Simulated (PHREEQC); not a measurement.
Part of a PHREEQC output (ion-association model, phreeqc.dat) (species under 1e-09 mol/kgw left out):

```
Initial solution 1.

-----------------------------Solution composition------------------------------

	Elements           Molality       Moles

	N(5)              1.000e-02   1.000e-02
	Pb                5.000e-03   5.000e-03

----------------------------Description of solution----------------------------

                                       pH  =   5.078      Charge balance
                                       pe  =   4.000
    Specific Conductance (µS/cm,  25°C)  = 1166
                        Density (g/cm³)  =   1.02019
                               Volume (L)  =   0.98184
                        Activity of water  =   1.000
                 Ionic strength (mol/kgw)  =   1.390e-02
                       Mass of water (kg)  =   1.000e+00
                 Total alkalinity (eq/kg)  =   7.927e-15
                       Temperature (°C)  =  25.00
                           Pressure (atm)  = 500.00
                  Electrical balance (eq)  =   1.010e-13
 Percent error, 100*(Cat-|An|)/(Cat+|An|)  =   0.00
                               Iterations  =   7
                                  Total H  = 1.110125e+02
                                  Total O  = 5.553623e+01

----------------------------Distribution of species----------------------------

                                               Log       Log       Log    mole V
   Species          Molality    Activity  Molality  Activity     Gamma  cm³/mol

   H+              9.228e-06   8.347e-06    -5.035    -5.078    -0.044      0.00
   OH-             2.057e-09   1.826e-09    -8.687    -8.738    -0.052     -2.41
   H2O             5.551e+01   9.998e-01     1.744    -0.000     0.000     17.68
N(5)          1.000e-02
   NO3-            9.451e-03   8.373e-03    -2.025    -2.077    -0.053     29.02
   PbNO3+          5.486e-04   4.884e-04    -3.261    -3.311    -0.050     (0)
Pb            5.000e-03
   Pb+2            4.441e-03   2.790e-03    -2.353    -2.554    -0.202    -12.06
   PbNO3+          5.486e-04   4.884e-04    -3.261    -3.311    -0.050     (0)
   PbOH+           8.209e-06   7.309e-06    -5.086    -5.136    -0.050     (0)
   Pb2OH+3         1.016e-06   3.570e-07    -5.993    -6.447    -0.454     (0)

------------------------------Saturation indices-------------------------------

  Phase               SI** log IAP   log K(298 K, 500 atm)

  H2(g)           -18.21    -21.56   -3.35  H2
  H2O(g)           -1.35     -0.00    1.35  H2O
  O2(g)           -46.56    -49.72   -3.16  O2
  Pb(OH)2          -0.34      7.60    7.94  Pb(OH)2

**For a gas, SI = log10(fugacity). Fugacity = pressure * phi / 1 atm.
  For ideal gases, phi = 1.
```

What share of the Pb does its main species hold, and what mean charge does dissolved Pb carry?

Pb+2 holds 89 % of the Pb; over all its species the charge per Pb is 1.89.

No solid was allowed to form. Under pressure, the constants of complexes without a molar volume in the database are unreliable. Rows of some solids may be left out of the saturation table. The pe isn't typed and stays at its default of 4, so the indices of metals, sulfur and redox gases mean little. The printed conductance leaves out ions that have no diffusion coefficient in the database. Solids without a molar volume get a wrong pressure term in the table.
